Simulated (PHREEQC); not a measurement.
Predominance of Ag at 25 °C: total Ag 1e-05 mol/kgw, C(4) 0.013, in an inert sodium salt; pH is set by adding NaOH or an inert acid, and the ionic strength runs from 0.14 to 0.30 mol/kgw over the map. No CO2 enters from the air. The second axis is pe, inside the stability field of water, with full redox equilibrium; C(-4) is shut off. Solids allowed: Ag2O, Ag2CO3, AgMetal. Others were left out.  Each point names the form that holds most of the Ag.

All values are PHREEQC results (ion-association model, wateq4f.dat), not measurements.

Problem. Which form predominates at each of these points? (1) pH 2, pe 13 (Eh 0.77 V); (2) pH 11, pe -3 (Eh -0.18 V); (3) pH 5, pe 14 (Eh 0.83 V); (4) pH 5, pe 5 (Eh 0.30 V).

Solution. (1) Ag+; (2) AgMetal (solid); (3) Ag+; (4) AgMetal (solid).

Phases and species missing from the database can't appear, and slow reactions may keep a real system off this map.
